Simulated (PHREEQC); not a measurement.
Na3PO4 is added in steps, without added water, to 1 kg of water holding 0.0022 mol/kgw Cu(NO3)2, 0.15 mol/kgw H2SO4 and 4e-05 mol/kgw KCl, at 25 °C. O2 is buffered at 0.21 atm. CO2 from the air is kept out. The run lets Tenorite, Brochantite, Antlerite, Atacamite, Cu2(OH)3NO3, Cu3(PO4)2:3H2O, Halite, Mirabilite, Chalcanthite precipitate or redissolve, and no other solid.

Base run: PHREEQC, ion-association model, wateq4f.dat. Each further column changes one thing. The table gives pH.

| Na3PO4 added (mol) | base | diluted 10-fold with water | diluted 2-fold with water | KCl from 4e-05 to 4.4e-05 mol/kgw | no solid may form |
|---|---|---|---|---|---|
| 0 | 0.86 | ___ | 1.12 | 0.86 | 0.86 |
| 0.01375 | 0.95 | 3.13 | 1.30 | 0.95 | 0.95 |
| 0.04125 | 1.19 | 11.16 | ___ | 1.19 | 1.19 |
| 0.055 | 1.34 | 11.44 | 2.23 | 1.34 | 1.34 |
| 0.0825 | 1.68 | 11.67 | 6.01 | 1.68 | 1.68 |
| 0.09625 | 1.88 | ___ | 6.56 | 1.88 | 1.88 |
| 0.1237 | 2.38 | 11.82 | 7.20 | 2.38 | 2.38 |
| 0.1375 | 2.79 | 11.85 | 7.55 | 2.79 | 2.79 |
| 0.165 | 5.91 | ___ | 10.44 | 5.91 | 5.96 |
| 0.1787 | 6.24 | 11.93 | 10.73 | 6.24 | 6.27 |
| 0.2062 | 6.63 | 11.97 | 11.01 | 6.63 | 6.64 |
| 0.22 | 6.78 | 11.99 | 11.10 | 6.78 | 6.79 |

Q: Some entries are withheld; supply them.

A: 
- 0, diluted 10-fold with water: 1.72
- 0.04125, diluted 2-fold with water: 1.84
- 0.09625, diluted 10-fold with water: 11.73
- 0.165, diluted 10-fold with water: 11.91

The ionic strength passes 0.7 mol/kgw, the rough limit of the ion-association models, in part of: base; diluted 10-fold with water; diluted 2-fold with water; KCl from 4e-05 to 4.4e-05 mol/kgw; no solid may form. H3PO4, which wateq4f.dat lacks, is added to it with the constant of phreeqc.dat. The database has no phosphate complexes of Cu. The database's constant for dissolved Cu(OH)2 is higher than later reviews accept. In at least one series the solution becomes supersaturated in solids that the run did not let form, among them Tenorite, Brochantite, Antlerite, Atacamite, Cu2(OH)3NO3.
